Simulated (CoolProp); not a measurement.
A single-stage vapour-compression cycle with the fluid: evaporating at 245.15 K (dew point), condensing at 279.15 K (bubble point), superheat 0 K, subcooling 2 K, compressor efficiency 0.65, no pressure losses. The same conditions are run with several fluids, on thermodynamics alone (safety and materials aside).

The numbers come from the reference Helmholtz-energy equation of state of each fluid (R22: Kamei 1995; fluoroethane (R161): Wu 2012; R1224YDZ: Akasaka 2023; R1234ze(E): Thol 2016; R134a: Tillner-Roth 1994; propylene: Lemmon 2013) in CoolProp.

```json
[
 {"fluid": "R22", "cooling COP": "4.14", "pressure ratio": "3.38", "discharge temperature (K)": "322.0", "refrigerating effect (kJ/kg)": "189", "volumetric capacity (kJ/m³)": "1510"},
 {"fluid": "fluoroethane (R161)", "cooling COP": "4.16", "pressure ratio": "3.44", "discharge temperature (K)": "320.4", "refrigerating effect (kJ/kg)": "348", "volumetric capacity (kJ/m³)": "…"},
 {"fluid": "R1224YDZ", "cooling COP": "4.21", "pressure ratio": "5.24", "discharge temperature (K)": "298.7", "refrigerating effect (kJ/kg)": "154", "volumetric capacity (kJ/m³)": "…"},
 {"fluid": "R1234ze(E)", "cooling COP": "4.12", "pressure ratio": "4.00", "discharge temperature (K)": "295.5", "refrigerating effect (kJ/kg)": "…", "volumetric capacity (kJ/m³)": "618"},
 {"fluid": "R134a", "cooling COP": "4.14", "pressure ratio": "3.90", "discharge temperature (K)": "303.3", "refrigerating effect (kJ/kg)": "…", "volumetric capacity (kJ/m³)": "…"},
 {"fluid": "propylene", "cooling COP": "4.11", "pressure ratio": "3.05", "discharge temperature (K)": "307.9", "refrigerating effect (kJ/kg)": "340", "volumetric capacity (kJ/m³)": "…"}
]
```

Task: What belongs in the gaps?

Result: 
- fluoroethane (R161), volumetric capacity (kJ/m³): 1330
- R1224YDZ, volumetric capacity (kJ/m³): 155
- R1234ze(E), refrigerating effect (kJ/kg): 159
- R134a, refrigerating effect (kJ/kg): 176
- R134a, volumetric capacity (kJ/m³): 852
- propylene, volumetric capacity (kJ/m³): 1710
